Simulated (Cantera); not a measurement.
Equilibrium for fluorocarbon and chlorocarbon gases: C2F6 + H2

Input: 1 mol C2F6, 0.19 mol H2, at 10.0 mbar.

These are equilibrium values from Cantera (NASA tables, ideal gas, pure condensed phases), not measurements of a reactor. Candidate condensed phases: C, C6H6, C7H8, C8H18; 95 gas species. The feed counts by its element totals alone. The tables' values for C2F4 are old estimates; treat these amounts as uncertain. Gases not in the tables: C2F6 and larger saturated fluorocarbons. Kinetics and transport are ignored.

```tsv
T (K)	x CF4	x CF2	x F	x HF	x CF3	x CF	x C2F2	n C(graphite)
2098	0.553	0.179	0.0751	0.181	0.0111	0.000552	2.62e-6	0.439
2123	0.512	0.208	0.0912	0.175	0.0122	0.000749	3.51e-6	0.411
2148	0.468	0.238	0.110	0.169	0.0132	0.00101	4.62e-6	0.380
2173	0.421	0.270	0.131	0.162	0.0141	0.00133	5.98e-6	0.346
2198	0.372	0.301	0.155	0.155	0.0147	0.00175	7.63e-6	0.309
2223	0.322	0.331	0.182	0.147	0.0152	0.00227	9.56e-6	0.271
2248	0.272	0.359	0.211	0.140	0.0153	0.00290	1.18e-5	0.234
2273	0.224	0.382	0.243	0.132	0.0151	0.00366	1.42e-5	0.200
2298	0.180	0.401	0.276	0.125	0.0145	0.00456	1.68e-5	0.173
2323	0.140	0.413	0.310	0.118	0.0137	0.00562	1.95e-5	0.154
2348	0.106	0.418	0.345	0.112	0.0126	0.00682	2.22e-5	0.148
2373	0.0787	0.416	0.379	0.106	0.0113	0.00819	2.47e-5	0.156
```
x: gas mole fraction; n: condensed amount in mol.

From 2098 K to 2373 K the condensed part is C(graphite). The main C-bearing gas is CF4 at 2098 K and CF2 at 2373 K. The share of C in condensed phases is highest at 2098 K (22.0 %) and lowest at 2348 K (7.4 %).
